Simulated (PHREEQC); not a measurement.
PHREEQC input (ion-association model, wateq4f.dat):

```
SOLUTION 1
  temp 30
  units mmol/kgw
  pH 7 charge
  N(5) 58
  Pb 9
  Zn 20
END
```

Output (species under 1e-12 mol/kgw left out):

```
Initial solution 1.

-----------------------------Solution composition------------------------------

	Elements           Molality       Moles

	N(5)              5.800e-02   5.800e-02
	Pb                9.000e-03   9.000e-03
	Zn                2.000e-02   2.000e-02

----------------------------Description of solution----------------------------

                                       pH  =   5.022      Charge balance
                                       pe  =   4.000
                        Activity of water  =   0.999
                 Ionic strength (mol/kgw)  =   8.271e-02
                       Mass of water (kg)  =   1.000e+00
                 Total alkalinity (eq/kg)  =  -1.044e-15
                       Temperature (°C)  =  30.00
                  Electrical balance (eq)  =   1.024e-14
 Percent error, 100*(Cat-|An|)/(Cat+|An|)  =   0.00
                               Iterations  =  10
                                  Total H  = 1.110125e+02
                                  Total O  = 5.568023e+01

----------------------------Distribution of species----------------------------

                                               Log       Log       Log    mole V
   Species          Molality    Activity  Molality  Activity     Gamma  cm³/mol

   H+              1.142e-05   9.504e-06    -4.942    -5.022    -0.080      0.00
   OH-             1.964e-09   1.520e-09    -8.707    -8.818    -0.111     (0)
   H2O             5.551e+01   9.986e-01     1.744    -0.001     0.000     18.09
N(5)          5.800e-02
   NO3-            5.586e-02   4.284e-02    -1.253    -1.368    -0.115     (0)
   PbNO3+          2.142e-03   1.693e-03    -2.669    -2.771    -0.102     (0)
Pb            9.000e-03
   Pb+2            6.846e-03   2.672e-03    -2.165    -2.573    -0.409     (0)
   PbNO3+          2.142e-03   1.693e-03    -2.669    -2.771    -0.102     (0)
   PbOH+           6.925e-06   5.473e-06    -5.160    -5.262    -0.102     (0)
   Pb2OH+3         2.719e-06   3.274e-07    -5.566    -6.485    -0.919     (0)
   Pb(OH)2         2.195e-10   2.237e-10    -9.659    -9.650     0.008     (0)
   Pb3(OH)4+2      1.641e-11   6.406e-12   -10.785   -11.193    -0.409     (0)
Zn            2.000e-02
   Zn+2            2.000e-02   8.386e-03    -1.699    -2.076    -0.377     (0)
   ZnOH+           1.775e-06   1.403e-06    -5.751    -5.853    -0.102     (0)
   Zn(OH)2         1.143e-09   1.165e-09    -8.942    -8.934     0.008     (0)

------------------------------Saturation indices-------------------------------

  Phase               SI** log IAP   log K(303 K,   1 atm)

  H2(g)           -18.04    -21.22   -3.17  H2
  H2O(g)           -1.38     -0.00    1.38  H2O
  Litharge         -5.05      7.47   12.52  PbO
  Massicot         -5.24      7.47   12.71  PbO
  Minium          -31.99     40.45   72.45  Pb3O4
  O2(g)           -45.44    -48.36   -2.93  O2
  Pb(OH)2          -0.51      7.47    7.98  Pb(OH)2
  Pb2O(OH)2       -11.26     14.94   26.20  PbO:Pb(OH)2
  Pb2O3           -28.06     32.98   61.04  Pb2O3
  PbMetal         -14.85    -10.57    4.27  Pb
  PbO:0.3H2O       -5.51      7.47   12.98  PbO:0.33H2O
  Plattnerite     -22.93     25.51   48.44  PbO2
  Zincite(c)       -2.91      7.97   10.88  ZnO
  Zn(NO3)2:6H2O    -8.32     -4.82    3.51  Zn(NO3)2:6H2O
  Zn(OH)2-a        -4.48      7.97   12.45  Zn(OH)2
  Zn(OH)2-b        -3.78      7.97   11.75  Zn(OH)2
  Zn(OH)2-c        -4.23      7.97   12.20  Zn(OH)2
  Zn(OH)2-e        -3.53      7.97   11.50  Zn(OH)2
  Zn(OH)2-g        -3.74      7.97   11.71  Zn(OH)2
  ZnMetal         -35.39    -10.08   25.31  Zn
  ZnO(a)           -3.34      7.97   11.31  ZnO

**For a gas, SI = log10(fugacity). Fugacity = pressure * phi / 1 atm.
  For ideal gases, phi = 1.
```

Precipitation was switched off in this run. Rows of some solids may be left out of the saturation table. The pe isn't typed and stays at its default of 4, so the indices of metals, sulfur and redox gases mean little.
